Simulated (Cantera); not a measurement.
Cantera with NASA thermochemical tables; ideal gases at 1 bar, condensed phases pure. Values are per mole of reaction as written; species without (g) are pure solids or liquids, kept so even where they would boil at 1 bar.

**Question.** Between 848 and 1023 K, where is each reaction favourable under standard conditions?
- N2(g) + Cr2O3 = 2 CrN + O3(g)
- 6 NO(g) + 2 Cr = 2 CrO3(g) + 3 N2(g)

**Answer.** 
- N2(g) + Cr2O3 = 2 CrN + O3(g): ΔG° is 1007 kJ at 848 K and 1000 kJ at 1023 K; it stays positive (K < 1). ΔH° is 1043 kJ and ΔS° 42 J/K at 1023 K.
- 6 NO(g) + 2 Cr = 2 CrO3(g) + 3 N2(g): ΔG° is -955 kJ at 848 K and -917 kJ at 1023 K; it stays negative (K > 1). ΔH° is -1141 kJ and ΔS° -219 J/K at 1023 K.
